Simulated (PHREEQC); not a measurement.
Part of a PHREEQC output (ion-association model, phreeqc.dat) (species under 1e-09 mol/kgw left out):

```
Initial solution 1.

-----------------------------Solution composition------------------------------

	Elements           Molality       Moles

	C(4)              3.537e-02   3.537e-02
	Cl                8.300e-04   8.300e-04
	K                 7.000e-02   7.000e-02
	Li                8.300e-04   8.300e-04
	Na                3.700e-04   3.700e-04

----------------------------Description of solution----------------------------

                                       pH  =  10.968      Charge balance
                                       pe  =   4.000
    Specific Conductance (µS/cm,  25°C)  = 8113
                        Density (g/cm³)  =   1.02292
                               Volume (L)  =   0.98242
                        Activity of water  =   0.998
                 Ionic strength (mol/kgw)  =   1.042e-01
                       Mass of water (kg)  =   1.000e+00
                 Total alkalinity (eq/kg)  =   7.037e-02
                       Total CO2 (mol/kg)  =   3.537e-02
                       Temperature (°C)  =  25.00
                           Pressure (atm)  = 500.00
                  Electrical balance (eq)  =  -7.607e-12
 Percent error, 100*(Cat-|An|)/(Cat+|An|)  =  -0.00
                               Iterations  =   8
                                  Total H  = 1.110165e+02
                                  Total O  = 5.561417e+01

----------------------------Distribution of species----------------------------

                                               Log       Log       Log    mole V
   Species          Molality    Activity  Molality  Activity     Gamma  cm³/mol

   OH-             1.843e-03   1.407e-03    -2.735    -2.852    -0.117     -2.14
   H2O             5.551e+01   9.981e-01     1.744    -0.001     0.000     17.68
C(4)          3.537e-02
   CO3-2           3.309e-02   1.290e-02    -1.480    -1.889    -0.409     -0.22
   HCO3-           2.212e-03   1.748e-03    -2.655    -2.757    -0.102     25.60
   NaCO3-          6.727e-05   5.270e-05    -4.172    -4.278    -0.106      4.07
   NaHCO3          3.734e-07   3.825e-07    -6.428    -6.417     0.010      1.80
   CO2             2.420e-08   2.479e-08    -7.616    -7.606     0.010     34.20
Cl            8.300e-04
   Cl-             8.300e-04   6.378e-04    -3.081    -3.195    -0.114     18.61
K             7.000e-02
   K+              7.000e-02   5.362e-02    -1.155    -1.271    -0.116     10.64
Li            8.300e-04
   Li+             8.300e-04   6.618e-04    -3.081    -3.179    -0.098      0.00
Na            3.700e-04
   Na+             3.024e-04   2.381e-04    -3.519    -3.623    -0.104      0.28
   NaCO3-          6.727e-05   5.270e-05    -4.172    -4.278    -0.106      4.07
   NaHCO3          3.734e-07   3.825e-07    -6.428    -6.417     0.010      1.80

------------------------------Saturation indices-------------------------------

  Phase               SI** log IAP   log K(298 K, 500 atm)

  CO2(g)           -5.83     -7.61   -1.77  CO2
  H2(g)           -29.99    -33.34   -3.35  H2
  H2O(g)           -1.35     -0.00    1.35  H2O
  Halite           -8.46     -6.82    1.64  NaCl
  O2(g)           -23.00    -26.16   -3.16  O2
  Sylvite          -5.44     -4.47    0.97  KCl

**For a gas, SI = log10(fugacity). Fugacity = pressure * phi / 1 atm.
  For ideal gases, phi = 1.
```

Task: What share of the Na does its main species hold, and what mean charge does dissolved Na carry?

Result: Na+ holds 82 % of the Na; over all its species the charge per Na is 0.64.

This is a speciation only: nothing precipitates in the calculation. Complexes and solids missing from the database can't appear. Under pressure, the constants of complexes without a molar volume in the database are unreliable. Rows of some solids may be left out of the saturation table. The pe isn't typed and stays at its default of 4, so the indices of metals, sulfur and redox gases mean little. Solids without a molar volume get a wrong pressure term in the table.
